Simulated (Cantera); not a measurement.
Predominance diagram of Cu at 675 K against the partial pressures of O2 and F2 (log10, bar). Cantera with NASA thermochemical tables; ideal gases at 1 bar, condensed phases pure. Candidates: Cu(s), CuF2(s), CuO(s), Cu2O(s). Only these pure phases compete in this equilibrium. 

```
log p(F2) \ log p(O2)
        columns: -19, -17.5, -16.1, -14.6, -13.2, -11.7, -10.2, -8.8, -7.3, -5.8, -4.4, -2.9, -1.5, 0
      0  A A A A A A A A A A A A A A
   -4.4  A A A A A A A A A A A A A A
   -8.8  A A A A A A A A A A A A A A
  -13.2  A A A A A A A A A A A A A A
  -17.5  A A A A A A A A A A A A A A
  -21.9  A A A A A A A A A A A A A A
  -26.3  A A A A A A A A A A A A A A
  -30.7  A A A A A A A A B B B B B B
  -35.1  C D D D D D B B B B B B B B
  -39.5  C D D D D D B B B B B B B B
  -43.8  C D D D D D B B B B B B B B
  -48.2  C D D D D D B B B B B B B B
  -52.6  C D D D D D B B B B B B B B
    -57  C D D D D D B B B B B B B B
```

A: CuF2(s); B: CuO(s); C: Cu(s); D: Cu2O(s).
